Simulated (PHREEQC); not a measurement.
PHREEQC input (ion-association model, phreeqc.dat):

```
SOLUTION 1
  temp 25
  units mg/L
  pH 2.79
  pe 11.9
  Na 1960
  K 0.972
  Ca 67
  Mg 152
  Cl 362
  S(6) 4710 as SO4
  Cu(2) 4.87
  Ba 2.75
  Fe(3) 25.4
  Al 12.8
END
```

Output (species under 1e-12 mol/kgw left out):

```
Initial solution 1.

-----------------------------Solution composition------------------------------

	Elements           Molality       Moles

	Al                4.779e-04   4.779e-04
	Ba                2.017e-05   2.017e-05
	Ca                1.684e-03   1.684e-03
	Cl                1.029e-02   1.029e-02
	Cu(2)             7.720e-05   7.720e-05
	Fe(3)             4.582e-04   4.582e-04
	K                 2.504e-05   2.504e-05
	Mg                6.298e-03   6.298e-03
	Na                8.588e-02   8.588e-02
	S(6)              4.939e-02   4.939e-02

----------------------------Description of solution----------------------------

                                       pH  =   2.790
                                       pe  =  11.900
    Specific Conductance (µS/cm,  25°C)  = 8934
                        Density (g/cm³)  =   1.00356
                               Volume (L)  =   1.00378
                        Activity of water  =   0.998
                 Ionic strength (mol/kgw)  =   1.325e-01
                       Mass of water (kg)  =   1.000e+00
                 Total alkalinity (eq/kg)  =  -5.456e-03
                       Temperature (°C)  =  25.00
                  Electrical balance (eq)  =   3.471e-04
 Percent error, 100*(Cat-|An|)/(Cat+|An|)  =   0.19
                               Iterations  =   8
                                  Total H  = 1.110170e+02
                                  Total O  = 5.570380e+01

----------------------------Distribution of species----------------------------

                                               Log       Log       Log    mole V
   Species          Molality    Activity  Molality  Activity     Gamma  cm³/mol

   H+              1.993e-03   1.622e-03    -2.701    -2.790    -0.089      0.00
   OH-             8.415e-12   6.225e-12   -11.075   -11.206    -0.131     -3.65
   H2O             5.551e+01   9.975e-01     1.744    -0.001     0.000     18.07
Al            4.779e-04
   AlSO4+          3.151e-04   2.386e-04    -3.502    -3.622    -0.121     (0)
   Al(SO4)2-       1.238e-04   9.379e-05    -3.907    -4.028    -0.121     (0)
   Al+3            3.874e-05   6.072e-06    -4.412    -5.217    -0.805    -40.99
   AlOH+2          1.049e-07   3.710e-08    -6.979    -7.431    -0.451    -27.04
   AlHSO4+2        9.974e-08   3.432e-08    -7.001    -7.464    -0.463     (0)
   Al(OH)2+        2.319e-10   1.788e-10    -9.635    -9.748    -0.113     (0)
Ba            2.017e-05
   BaSO4           1.343e-05   1.384e-05    -4.872    -4.859     0.013     (0)
   Ba+2            6.744e-06   2.222e-06    -5.171    -5.653    -0.482    -11.89
Ca            1.684e-03
   Ca+2            9.438e-04   3.404e-04    -3.025    -3.468    -0.443    -17.35
   CaSO4           7.297e-04   7.523e-04    -3.137    -3.124     0.013      7.50
   CaHSO4+         1.047e-05   8.020e-06    -4.980    -5.096    -0.116     (0)
Cl            1.029e-02
   Cl-             1.028e-02   7.673e-03    -1.988    -2.115    -0.127     18.38
   FeCl+2          1.248e-06   4.281e-07    -5.904    -6.368    -0.465     (0)
   CuCl+           4.098e-07   3.069e-07    -6.387    -6.513    -0.126      1.01
   FeCl2+          1.917e-08   1.467e-08    -7.717    -7.834    -0.116     (0)
   CuCl2           1.226e-09   1.264e-09    -8.911    -8.898     0.013     31.02
   FeCl3           1.092e-11   1.126e-11   -10.962   -10.949     0.013     (0)
Cu(2)         7.720e-05
   Cu+2            4.022e-05   1.486e-05    -4.396    -4.828    -0.432    -25.88
   CuSO4           3.657e-05   3.771e-05    -4.437    -4.424     0.013     13.09
   CuCl+           4.098e-07   3.069e-07    -6.387    -6.513    -0.126      1.01
   CuCl2           1.226e-09   1.264e-09    -8.911    -8.898     0.013     31.02
   CuOH+           1.220e-10   9.139e-11    -9.913   -10.039    -0.126     (0)
Fe(3)         4.582e-04
   FeSO4+          3.290e-04   2.518e-04    -3.483    -3.599    -0.116     (0)
   Fe(SO4)2-       8.938e-05   6.846e-05    -4.049    -4.165    -0.116     (0)
   FeOH+2          2.139e-05   7.337e-06    -4.670    -5.134    -0.465     (0)
   Fe+3            1.179e-05   1.848e-06    -4.929    -5.733    -0.805     (0)
   FeHSO4+2        3.178e-06   1.093e-06    -5.498    -5.961    -0.463     (0)
   Fe(OH)2+        1.937e-06   1.494e-06    -5.713    -5.826    -0.113     (0)
   FeCl+2          1.248e-06   4.281e-07    -5.904    -6.368    -0.465     (0)
   Fe2(OH)2+4      1.034e-07   1.449e-09    -6.986    -8.839    -1.853     (0)
   FeCl2+          1.917e-08   1.467e-08    -7.717    -7.834    -0.116     (0)
   Fe3(OH)4+5      3.560e-10   4.523e-13    -9.449   -12.345    -2.896     (0)
   Fe(OH)3         1.148e-10   1.184e-10    -9.940    -9.927     0.013     (0)
   FeCl3           1.092e-11   1.126e-11   -10.962   -10.949     0.013     (0)
K             2.504e-05
   K+              2.310e-05   1.717e-05    -4.636    -4.765    -0.129      9.28
   KSO4-           1.944e-06   1.499e-06    -5.711    -5.824    -0.113     34.42
Mg            6.298e-03
   MgSO4           3.256e-03   3.357e-03    -2.487    -2.474     0.013      5.84
   Mg+2            3.042e-03   1.152e-03    -2.517    -2.938    -0.422    -21.05
   MgOH+           3.273e-12   2.573e-12   -11.485   -11.589    -0.104     (0)
Na            8.588e-02
   Na+             8.086e-02   6.220e-02    -1.092    -1.206    -0.114     -1.03
   NaSO4-          5.024e-03   3.875e-03    -2.299    -2.412    -0.113     16.76
S(6)          4.939e-02
   SO4-2           3.669e-02   1.243e-02    -1.436    -1.906    -0.470     15.77
   NaSO4-          5.024e-03   3.875e-03    -2.299    -2.412    -0.113     16.76
   MgSO4           3.256e-03   3.357e-03    -2.487    -2.474     0.013      5.84
   HSO4-           2.559e-03   1.960e-03    -2.592    -2.708    -0.116     40.58
   CaSO4           7.297e-04   7.523e-04    -3.137    -3.124     0.013      7.50
   FeSO4+          3.290e-04   2.518e-04    -3.483    -3.599    -0.116     (0)
   AlSO4+          3.151e-04   2.386e-04    -3.502    -3.622    -0.121     (0)
   Al(SO4)2-       1.238e-04   9.379e-05    -3.907    -4.028    -0.121     (0)
   Fe(SO4)2-       8.938e-05   6.846e-05    -4.049    -4.165    -0.116     (0)
   CuSO4           3.657e-05   3.771e-05    -4.437    -4.424     0.013     13.09
   BaSO4           1.343e-05   1.384e-05    -4.872    -4.859     0.013     (0)
   CaHSO4+         1.047e-05   8.020e-06    -4.980    -5.096    -0.116     (0)
   FeHSO4+2        3.178e-06   1.093e-06    -5.498    -5.961    -0.463     (0)
   KSO4-           1.944e-06   1.499e-06    -5.711    -5.824    -0.113     34.42
   AlHSO4+2        9.974e-08   3.432e-08    -7.001    -7.464    -0.463     (0)

------------------------------Saturation indices-------------------------------

  Phase               SI** log IAP   log K(298 K,   1 atm)

  Al(OH)3(a)       -7.65      3.15   10.80  Al(OH)3
  Alunite          -6.09     -7.49   -1.40  KAl3(SO4)2(OH)6
  Barite            2.29     -7.56   -9.84  BaSO4
  Fe(OH)3(a)       -2.26      2.63    4.89  Fe(OH)3
  Gibbsite         -4.96      3.15    8.11  Al(OH)3
  Goethite          3.63      2.63   -1.00  FeOOH
  Gypsum           -0.79     -5.38   -4.58  CaSO4:2H2O
  H2(g)           -29.43    -32.53   -3.10  H2
  H2O(g)           -1.50     -0.00    1.50  H2O
  Halite           -4.89     -3.32    1.57  NaCl
  Hematite          9.28      5.27   -4.01  Fe2O3
  Jarosite-K        0.17     -9.04   -9.21  KFe3(SO4)2(OH)6
  O2(g)           -24.43    -27.32   -2.89  O2
  Sylvite          -7.78     -6.88    0.90  KCl

**For a gas, SI = log10(fugacity). Fugacity = pressure * phi / 1 atm.
  For ideal gases, phi = 1.
```

No solid was allowed to form. The solution is supersaturated, for example in Barite, Jarosite-K, so a real one may precipitate; this is no full list. Rows of some solids may be left out of the saturation table.
